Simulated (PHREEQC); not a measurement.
Acid rinse or clean: speciation

Solution (25 °C): 0.018 mol/kgw HCl, 0.084 mol/kgw ZnSO4 and 0.0056 mol/kgw MgCl2. Closed to the air; pH follows from the charge balance.

The numbers come from PHREEQC with the ion-association model, wateq4f.dat.

Each row changes one thing in this solution. This is a speciation only: nothing precipitates in the calculation.

```tsv
case	pH	ionic strength (mol/kgw)	Mg+2 (mol/kgw)	SI of Brucite (Mg(OH)2)
as made	2.13	0.196	0.00335	-15.53
HCl left out	5.51	0.179	0.00314	-8.79
ZnSO4 left out	1.81	0.0348	0.00560	-15.76
diluted 10-fold with water	2.91	0.0260	0.000405	-14.66
diluted 5-fold with water	(withheld)	0.0473	(withheld)	-14.94
```

Problem. Some entries are withheld; supply them.

Solution. 
- diluted 5-fold with water, pH: 2.67
- diluted 5-fold with water, Mg+2 (mol/kgw): 0.000752
